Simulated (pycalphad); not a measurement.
# Effect of Zr content in Si-Zr

Source of the numbers: pycalphad with the COST 507 light-alloy database (1999); pressure 1 atm. The data set is of 1999 and partly superseded. Amounts are mole fractions of atoms.

| alloy | liquidus (°C) | first solid | solidus (°C) | phases at 827 °C |
|---|---|---|---|---|
| Si-42Zr (at.%) | 2175 | SIZR | 1627 | SIZR 0.52, SI2ZR 0.48 |
| Si-63Zr (at.%) | ___ | ___ | ___ | ___ |
| Si-84Zr (at.%) | 1825 | SIZR2 | 1541 | SIZR3 0.64, hcp 0.36 |

Q: Some entries are withheld; supply them.

A: 
- Si-63Zr (at.%), liquidus (°C): 2218
- Si-63Zr (at.%), first solid: SI2ZR3
- Si-63Zr (at.%), solidus (°C): 1927
- Si-63Zr (at.%), phases at 827 °C: SI2ZR3 0.55, SIZR2 0.45

Database names, with the compositions (at.%) that they take in these runs: SIZR: Si 50 Zr 50; SI2ZR: Si 67 Zr 33; SIZR2: Zr 67 Si 33; SI2ZR3: Zr 60 Si 40; SIZR3: Zr 75 Si 25.
